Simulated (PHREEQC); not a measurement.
Part of a PHREEQC output (ion-association model, phreeqc.dat) (species under 1e-09 mol/kgw left out):

```
Initial solution 1.

-----------------------------Solution composition------------------------------

	Elements           Molality       Moles

	Ca                3.100e-04   3.100e-04
	Mg                1.100e-02   1.100e-02
	S(6)              1.131e-02   1.131e-02

----------------------------Description of solution----------------------------

                                       pH  =   6.957      Charge balance
                                       pe  =   4.000
    Specific Conductance (µS/cm,  20°C)  = 1471
                        Density (g/cm³)  =   0.99960
                               Volume (L)  =   1.00177
                        Activity of water  =   1.000
                 Ionic strength (mol/kgw)  =   3.113e-02
                       Mass of water (kg)  =   1.000e+00
                 Total alkalinity (eq/kg)  =  -2.329e-18
                       Temperature (°C)  =  20.00
                  Electrical balance (eq)  =  -5.412e-16
 Percent error, 100*(Cat-|An|)/(Cat+|An|)  =  -0.00
                               Iterations  =   5
                                  Total H  = 1.110124e+02
                                  Total O  = 5.555146e+01

----------------------------Distribution of species----------------------------

                                               Log       Log       Log    mole V
   Species          Molality    Activity  Molality  Activity     Gamma  cm³/mol

   H+              1.263e-07   1.103e-07    -6.899    -6.957    -0.059      0.00
   OH-             7.358e-08   6.202e-08    -7.133    -7.207    -0.074     -4.17
   H2O             5.551e+01   9.997e-01     1.744    -0.000     0.000     18.05
Ca            3.100e-04
   Ca+2            2.258e-04   1.208e-04    -3.646    -3.918    -0.272    -17.81
   CaSO4           8.420e-05   8.481e-05    -4.075    -4.072     0.003      7.30
Mg            1.100e-02
   Mg+2            7.558e-03   4.110e-03    -2.122    -2.386    -0.265    -21.25
   MgSO4           3.442e-03   3.467e-03    -2.463    -2.460     0.003      5.63
   MgOH+           9.916e-08   8.541e-08    -7.004    -7.069    -0.065     (0)
S(6)          1.131e-02
   SO4-2           7.784e-03   4.102e-03    -2.109    -2.387    -0.278     14.32
   MgSO4           3.442e-03   3.467e-03    -2.463    -2.460     0.003      5.63
   CaSO4           8.420e-05   8.481e-05    -4.075    -4.072     0.003      7.30
   HSO4-           4.659e-08   3.955e-08    -7.332    -7.403    -0.071     40.04

------------------------------Saturation indices-------------------------------

  Phase               SI** log IAP   log K(293 K,   1 atm)

  Gypsum           -1.72     -6.31   -4.58  CaSO4:2H2O
  H2(g)           -21.95    -25.04   -3.09  H2
  H2O(g)           -1.63     -0.00    1.63  H2O
  O2(g)           -41.08    -43.94   -2.85  O2

**For a gas, SI = log10(fugacity). Fugacity = pressure * phi / 1 atm.
  For ideal gases, phi = 1.
```

Task: What share of the Ca does its main species hold, and what mean charge does dissolved Ca carry?

Result: Ca+2 holds 73 % of the Ca; over all its species the charge per Ca is 1.46.

Precipitation was switched off in this run. Rows of some solids may be left out of the saturation table. The pe isn't typed and stays at its default of 4, so the indices of metals, sulfur and redox gases mean little.
